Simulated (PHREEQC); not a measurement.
PHREEQC input (ion-association model, phreeqc.dat):

```
SOLUTION 1
  temp 15
  units mol/kgw
  pH 7 charge
  Cl 0.2
  Cu(2) 0.1
  S(6) 0.0022
  C(4) 1 CO2(g) -3.4
END
```

Output (species under 1e-08 mol/kgw left out):

```
Initial solution 1.

-----------------------------Solution composition------------------------------

	Elements           Molality       Moles

	C(4)              1.705e-05   1.705e-05  Equilibrium with CO2(g)
	Cl                2.000e-01   2.000e-01
	Cu(2)             1.000e-01   1.000e-01
	S(6)              2.200e-03   2.200e-03

----------------------------Description of solution----------------------------

                                       pH  =   2.469      Charge balance
                                       pe  =   4.000
    Specific Conductance (µS/cm,  15°C)  = 14221
                        Density (g/cm³)  =   1.01152
                               Volume (L)  =   1.00212
                        Activity of water  =   0.995
                 Ionic strength (mol/kgw)  =   2.840e-01
                       Mass of water (kg)  =   1.000e+00
                 Total alkalinity (eq/kg)  =  -4.400e-03
                       Total CO2 (mol/kg)  =   1.705e-05
                       Temperature (°C)  =  15.00
                  Electrical balance (eq)  =   1.828e-11
 Percent error, 100*(Cat-|An|)/(Cat+|An|)  =   0.00
                               Iterations  =  12
                                  Total H  = 1.110168e+02
                                  Total O  = 5.551505e+01

----------------------------Distribution of species----------------------------

                                               Log       Log       Log    mole V
   Species          Molality    Activity  Molality  Activity     Gamma  cm³/mol

   H+              4.312e-03   3.393e-03    -2.365    -2.469    -0.104      0.00
   H2O             5.551e+01   9.950e-01     1.744    -0.002     0.000     18.03
C(4)          1.705e-05
   CO2             1.701e-05   1.815e-05    -4.769    -4.741     0.028     33.93
   CuHCO3+         3.725e-08   2.751e-08    -7.429    -7.561    -0.132     (0)
Cl            2.000e-01
   Cl-             1.910e-01   1.324e-01    -0.719    -0.878    -0.159     18.11
   CuCl+           8.347e-03   5.807e-03    -2.078    -2.236    -0.158      4.22
   CuCl2           3.459e-04   3.693e-04    -3.461    -3.433     0.028     17.53
   CuCl3-          2.076e-07   1.445e-07    -6.683    -6.840    -0.158     (0)
Cu(2)         1.000e-01
   Cu+2            9.013e-02   2.704e-02    -1.045    -1.568    -0.523    -25.67
   CuCl+           8.347e-03   5.807e-03    -2.078    -2.236    -0.158      4.22
   CuSO4           1.176e-03   1.256e-03    -2.929    -2.901     0.028     11.64
   CuCl2           3.459e-04   3.693e-04    -3.461    -3.433     0.028     17.53
   CuCl3-          2.076e-07   1.445e-07    -6.683    -6.840    -0.158     (0)
   CuOH+           1.140e-07   7.930e-08    -6.943    -7.101    -0.158     (0)
   CuHCO3+         3.725e-08   2.751e-08    -7.429    -7.561    -0.132     (0)
S(6)          2.200e-03
   CuSO4           1.176e-03   1.256e-03    -2.929    -2.901     0.028     11.64
   SO4-2           9.351e-04   2.443e-04    -3.029    -3.612    -0.583     14.61
   HSO4-           8.855e-05   6.539e-05    -4.053    -4.184    -0.132     39.87

------------------------------Saturation indices-------------------------------

  Phase               SI** log IAP   log K(288 K,   1 atm)

  CO2(g)           -3.40     -4.74   -1.34  CO2	 Pressure   0.0 atm, phi 1.000
  H2(g)           -12.97    -16.04   -3.07  H2
  H2O(g)           -1.77     -0.00    1.77  H2O
  O2(g)           -60.82    -63.64   -2.81  O2

**For a gas, SI = log10(fugacity). Fugacity = pressure * phi / 1 atm.
  For ideal gases, phi = 1.
```

Precipitation was switched off in this run. Complexes and solids missing from the database can't appear. Rows of some solids may be left out of the saturation table. The pe isn't typed and stays at its default of 4, so the indices of metals, sulfur and redox gases mean little. The printed conductance leaves out ions that have no diffusion coefficient in the database. Solids whose constants lack an enthalpy keep their 25 °C log K in the table.
